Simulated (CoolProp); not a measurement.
A simple Rankine cycle with diethyl ether: condensing at 296.15 K, boiler at 0.914 MPa, turbine inlet 390.4 K, turbine efficiency 0.8, pump efficiency 0.8, no recuperator. Each further row changes one setting.

Model: reference Helmholtz-energy equation of state, Thol 2014, in CoolProp.

```csv
case,thermal efficiency (%),net work (kJ/kg),heat in (kJ/kg),turbine exit temperature (K),volume ratio over the turbine
as stated,14.8,…,507,…,14.3
turbine inlet 410.4 K,…,81.1,552,354.6,13.9
condensing temperature 288.15 K,…,84.0,525,327.4,…
boiler pressure 0.64 MPa,…,68.1,519,343.6,…
turbine efficiency 0.7,12.9,…,507,338.4,14.6
```

What belongs in the gaps?


- as stated, net work (kJ/kg): 75.0
- as stated, turbine exit temperature (K): 333.0
- turbine inlet 410.4 K, thermal efficiency (%): 14.7
- condensing temperature 288.15 K, thermal efficiency (%): 16.0
- condensing temperature 288.15 K, volume ratio over the turbine: 19.5
- boiler pressure 0.64 MPa, thermal efficiency (%): 13.1
- boiler pressure 0.64 MPa, volume ratio over the turbine: 9.56
- turbine efficiency 0.7, net work (kJ/kg): 65.5
